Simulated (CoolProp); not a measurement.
A single-stage vapour-compression cycle with R1234ze(E): evaporating at 265.15 K (dew point), condensing at 328.15 K (bubble point), superheat 5 K, subcooling 8 K, compressor efficiency 0.9, no pressure losses. Each further row changes one setting.

Model: reference Helmholtz-energy equation of state, Thol 2016, in CoolProp.

| case | cooling COP | pressure ratio | discharge temperature (K) | refrigerating effect (kJ/kg) | volumetric capacity (kJ/m³) |
|---|---|---|---|---|---|
| as stated | 2.83 | 7.08 | 334.0 | 118 | 1010 |
| evaporating temperature 270.15 K | 3.23 | 5.84 | 333.5 | 121 | 1250 |
| condensing temperature 323.15 K | 3.21 | 6.25 | 329.1 | 125 | 1070 |
| subcooling 13 K | 3.01 | 7.08 | 334.0 | 125 | 1070 |
| superheat 15 K | 2.90 | 7.08 | 343.6 | 126 | 1040 |
| compressor efficiency 0.8 | 2.52 | 7.08 | 338.6 | 118 | 1010 |
